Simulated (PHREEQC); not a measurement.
PHREEQC input (ion-association model, wateq4f.dat):

```
SOLUTION 1
  temp 25
  units mmol/kgw
  pH 7 charge
  S(-2) 5.8
  Cl 90.63
  Na 0.63
  Zn 45
END
```

Output (species under 1e-08 mol/kgw left out):

```
Initial solution 1.

-----------------------------Solution composition------------------------------

	Elements           Molality       Moles

	Cl                9.063e-02   9.063e-02
	Na                6.300e-04   6.300e-04
	S(-2)             5.800e-03   5.800e-03
	Zn                4.500e-02   4.500e-02

----------------------------Description of solution----------------------------

                                       pH  =   2.367      Charge balance
                                       pe  =   4.000
                        Activity of water  =   0.998
                 Ionic strength (mol/kgw)  =   1.257e-01
                       Mass of water (kg)  =   1.000e+00
                 Total alkalinity (eq/kg)  =   5.977e-17
                       Temperature (°C)  =  25.00
                  Electrical balance (eq)  =   1.033e-13
 Percent error, 100*(Cat-|An|)/(Cat+|An|)  =   0.00
                               Iterations  =  10
                                  Total H  = 1.110240e+02
                                  Total O  = 5.550622e+01

----------------------------Distribution of species----------------------------

                                               Log       Log       Log    mole V
   Species          Molality    Activity  Molality  Activity     Gamma  cm³/mol

   H+              5.266e-03   4.298e-03    -2.278    -2.367    -0.088      0.00
   H2O             5.551e+01   9.976e-01     1.744    -0.001     0.000     18.07
Cl            9.063e-02
   Cl-             8.686e-02   6.490e-02    -1.061    -1.188    -0.127     (0)
   ZnCl+           3.378e-03   2.543e-03    -2.471    -2.595    -0.123     (0)
   ZnCl2           1.679e-04   1.728e-04    -3.775    -3.762     0.013     (0)
   ZnCl3-          1.672e-05   1.259e-05    -4.777    -4.900    -0.123     (0)
   ZnCl4-2         1.173e-06   4.094e-07    -5.931    -6.388    -0.457     (0)
Na            6.300e-04
   Na+             6.300e-04   4.846e-04    -3.201    -3.315    -0.114     (0)
S(-2)         5.800e-03
   Zn(HS)2         2.633e-03   2.710e-03    -2.580    -2.567     0.013     (0)
   H2S             5.337e-04   5.494e-04    -3.273    -3.260     0.013     (0)
   HS-             1.965e-08   1.462e-08    -7.707    -7.835    -0.128     (0)
Zn            4.500e-02
   Zn+2            3.880e-02   1.456e-02    -1.411    -1.837    -0.426     (0)
   ZnCl+           3.378e-03   2.543e-03    -2.471    -2.595    -0.123     (0)
   Zn(HS)2         2.633e-03   2.710e-03    -2.580    -2.567     0.013     (0)
   ZnCl2           1.679e-04   1.728e-04    -3.775    -3.762     0.013     (0)
   ZnCl3-          1.672e-05   1.259e-05    -4.777    -4.900    -0.123     (0)
   ZnCl4-2         1.173e-06   4.094e-07    -5.931    -6.388    -0.457     (0)

------------------------------Saturation indices-------------------------------

  Phase               SI** log IAP   log K(298 K,   1 atm)

  H2(g)           -12.73    -15.88   -3.15  H2
  H2O(g)           -1.51     -0.00    1.51  H2O
  H2S(g)           -2.26     -3.26   -1.00  H2S
  Halite           -6.08     -4.50    1.58  NaCl
  O2(g)           -57.72    -60.61   -2.89  O2
  Sphalerite        4.31     -7.31  -11.62  ZnS
  Sulfur            4.64    -10.39  -15.03  S
  Wurtzite          2.38     -7.31   -9.68  ZnS
  Zincite(c)       -8.24      2.90   11.14  ZnO
  Zn(OH)2-a        -9.56      2.89   12.45  Zn(OH)2
  Zn(OH)2-b        -8.86      2.89   11.75  Zn(OH)2
  Zn(OH)2-c        -9.31      2.89   12.20  Zn(OH)2
  Zn(OH)2-e        -8.61      2.89   11.50  Zn(OH)2
  Zn(OH)2-g        -8.82      2.89   11.71  Zn(OH)2
  Zn2(OH)3Cl      -12.96      2.24   15.20  Zn2(OH)3Cl
  Zn5(OH)8Cl2     -31.13      7.37   38.50  Zn5(OH)8Cl2
  ZnCl2           -11.24     -4.21    7.03  ZnCl2
  ZnMetal         -35.59     -9.84   25.76  Zn
  ZnO(a)           -8.41      2.90   11.31  ZnO
  ZnS(a)            1.75     -7.31   -9.05  ZnS

**For a gas, SI = log10(fugacity). Fugacity = pressure * phi / 1 atm.
  For ideal gases, phi = 1.
```

No solid was allowed to form. Examples of supersaturated solids here: ZnS(a), Sphalerite (slow to form). Others may be too. Complexes and solids missing from the database can't appear. The polysulfide entries of wateq4f.dat were taken out for this run. Rows of some solids may be left out of the saturation table. The pe isn't typed and stays at its default of 4, so the indices of metals, sulfur and redox gases mean little.
